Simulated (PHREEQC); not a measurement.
Dissolve 0.27 mol Pb(NO3)2, 0.021 mol NaCl and 0.0028 mol Cu(NO3)2 per kg of water at 25 °C. Closed to the air; pH follows from the charge balance.

Equilibrium calculation in PHREEQC: ion-association model, wateq4f.dat.

| quantity | before | after |
|---|---|---|
| pH | 4.12 | 4.11 |
| ionic strength (mol/kgw) | 0.515 | 0.520 |
| PbNO3+ (mol/kgw) | 0.151 | 0.145 |
| PbCl+ (mol/kgw) | 0.0109 | 0.0140 |
| Cl- (mol/kgw) | 0.00999 | 0.00690 |
| PbCl2 (mol/kgw) | 7.18e-5 | 3.68e-5 |
| SI of Cotunnite (PbCl2) | -1.12 | -1.86 |
| SI of Pb(OH)2 (Pb(OH)2) | -1.43 | -0.53 |

### Question
What was changed between the two runs?
A. NaCl from 0.021 to 0.0105 mol/kgw
B. Cu(NO3)2 from 0.0028 to 0.00056 mol/kgw
C. Pb(NO3)2 from 0.27 to 0.243 mol/kgw
D. temperature from 25 to 55 °C

### Answer
D, temperature from 25 to 55 °C

This is a speciation only: nothing precipitates in the calculation. Away from 25 °C the constants follow the database's enthalpies or fits; those with neither stay at their 25 °C values.
